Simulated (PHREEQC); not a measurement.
Solution (49 °C): 0.0042 mol HF, 3.1e-05 mol NH4HF2, 0.0018 mol H4SiO4 and 0.0027 mol H2SO4 per kg of water. Closed to the air; pH follows from the charge balance.

Equilibrium calculation in PHREEQC: ion-association model, wateq4f.dat.

Give the saturation index SI = log(IAP/K) of Quartz (SiO2), Chalcedony (SiO2), SiO2(a) (SiO2), before anything precipitates. Which could form?

Quartz +0.88; Chalcedony +0.52; SiO2(a) -0.25. Supersaturated: Quartz, Chalcedony. (pH 2.34.)

Away from 25 °C the constants follow the database's enthalpies or fits; those with neither stay at their 25 °C values. SiF6-2 is the database's only silicon fluoride.

A positive SI says that a solid can form, not how fast.
